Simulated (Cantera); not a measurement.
An isothermal, constant-pressure homogeneous reactor starts with 0.859 % CH₄, 0.415 % O₂, 98.7 % N₂, at 1175 K and 9.87 atm.

Computed with Cantera and GRI-Mech 3.0 (53 species, 325 reactions).

One state of this run: x CH₄ = 0.00450; x O₂ = 5.36e-5; x H₂O₂ = 8.52e-11; x NO₂ = 1.38e-12; x CH₂ = 7.53e-12; x CH₂O = 1.12e-6. x: mole fraction; the columns are a selection and need not sum to one.

Question: Which value of t (s) does it belong to?
A. 5.17
B. 0.000400
C. 0.00155
D. 20.0

Answer: A, 5.17
